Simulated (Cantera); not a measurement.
## Adiabatic ignition

An adiabatic, constant-volume homogeneous reactor starts with CH4 : O2 : N2 = 1 : 0.87 : 8.61 (molar parts), equivalence ratio 2.3, at 1123 K and 1100000 Pa.

Cantera simulation using GRI-Mech 3.0 (53 species, 325 reactions); the numbers are that mechanism's predictions, not measurements.

```json
[
 {"t (s)": "7.00e-6", "T (K)": "1123", "P (bar)": "11.0", "x CH4": "0.0954", "x O2": "0.0830", "x H2O2": "6.46e-11", "x C2H": "<1e-12", "x CH2O": "6.16e-11", "x CH2": "<1e-12", "x CO2": "<1e-12"},
 {"t (s)": "2.47e-5", "T (K)": "1123", "P (bar)": "11.0", "x CH4": "0.0954", "x O2": "0.0830", "x H2O2": "7.47e-10", "x C2H": "<1e-12", "x CH2O": "7.99e-10", "x CH2": "<1e-12", "x CO2": "<1e-12"},
 {"t (s)": "8.74e-5", "T (K)": "1123", "P (bar)": "11.0", "x CH4": "0.0954", "x O2": "0.0830", "x H2O2": "7.27e-9", "x C2H": "<1e-12", "x CH2O": "1.15e-8", "x CH2": "<1e-12", "x CO2": "<1e-12"},
 {"t (s)": "0.000309", "T (K)": "1123", "P (bar)": "11.0", "x CH4": "0.0954", "x O2": "0.0830", "x H2O2": "4.12e-8", "x C2H": "<1e-12", "x CH2O": "2.19e-7", "x CH2": "<1e-12", "x CO2": "8.45e-12"},
 {"t (s)": "0.00109", "T (K)": "1123", "P (bar)": "11.0", "x CH4": "0.0954", "x O2": "0.0830", "x H2O2": "7.02e-8", "x C2H": "<1e-12", "x CH2O": "3.31e-6", "x CH2": "<1e-12", "x CO2": "4.07e-10"},
 {"t (s)": "0.00385", "T (K)": "1123", "P (bar)": "11.0", "x CH4": "0.0954", "x O2": "0.0830", "x H2O2": "1.08e-7", "x C2H": "<1e-12", "x CH2O": "1.86e-5", "x CH2": "<1e-12", "x CO2": "3.21e-9"},
 {"t (s)": "0.0136", "T (K)": "1124", "P (bar)": "11.0", "x CH4": "0.0952", "x O2": "0.0829", "x H2O2": "3.35e-7", "x C2H": "<1e-12", "x CH2O": "0.000101", "x CH2": "<1e-12", "x CO2": "5.66e-8"},
 {"t (s)": "0.0481", "T (K)": "1865", "P (bar)": "19.7", "x CH4": "0.00428", "x O2": "2.59e-10", "x H2O2": "8.08e-12", "x C2H": "5.01e-8", "x CH2O": "8.36e-7", "x CH2": "3.94e-8", "x CO2": "0.0122"},
 {"t (s)": "0.170", "T (K)": "1836", "P (bar)": "19.9", "x CH4": "0.000995", "x O2": "6.71e-11", "x H2O2": "2.13e-12", "x C2H": "1.22e-9", "x CH2O": "1.30e-7", "x CH2": "2.56e-9", "x CO2": "0.00939"},
 {"t (s)": "0.600", "T (K)": "1828", "P (bar)": "19.8", "x CH4": "1.36e-5", "x O2": "5.37e-11", "x H2O2": "1.78e-12", "x C2H": "<1e-12", "x CH2O": "7.50e-8", "x CH2": "2.67e-11", "x CO2": "0.00911"}
]
```
x: mole fraction; the columns are a selection and need not sum to one.

```
Item                                                                   Value
---------------------------------  -----------------------------------------
time of steepest temperature rise                                    41.7 ms
temperature at 0.600 s                                                1828 K
equilibrium temperature                                               1828 K
x(CH4) at 0.600 s                    1.36e-5 (gas-phase equilibrium 1.54e-7)
x(O2) at 0.600 s                   5.37e-11 (gas-phase equilibrium 5.37e-11)
x(H2O2) at 0.600 s                 1.78e-12 (gas-phase equilibrium 1.78e-12)
```
